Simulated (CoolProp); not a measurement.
Values from CoolProp's reference Helmholtz-energy equation of state, Akasaka 2012.

Q: For CF3OCH3 (HFE-143m), give the phase and the speed of sound (m/s) at 134.95 °C and 0.118 MPa; 134.95 °C and 2.09 MPa.

A: 
- 134.95 °C and 0.118 MPa: gas; speed of sound 190
- 134.95 °C and 2.09 MPa: gas; speed of sound 164
